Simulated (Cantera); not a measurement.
An isothermal, constant-pressure homogeneous reactor starts with C2H4 : O2 : N2 = 0.023 : 0.011 : 1 (molar parts), equivalence ratio 6.3, at 1200 K and 101000 Pa.

Detailed kinetics in Cantera: GRI-Mech 3.0 (53 species, 325 reactions). GRI-Mech 3.0 was tuned for natural gas; its chemistry of ethylene as a main component is partial and can be far from experiment. GRI-Mech 3.0 stops at C3 and has no aromatics, soot or wall deposition, so with more carbon than oxygen in the feed, carbon stays in small species such as C2H2 where larger ones or solid carbon would form.

**Question.** Predict: x(C2H4) at 200 s; x(CH4) at 200 s.

**Answer.** 
* **x(C2H4) at 200 s**: 0.00205 (gas-phase equilibrium 0.000382)
* **x(CH4) at 200 s**: 0.00405 (gas-phase equilibrium 0.00618)
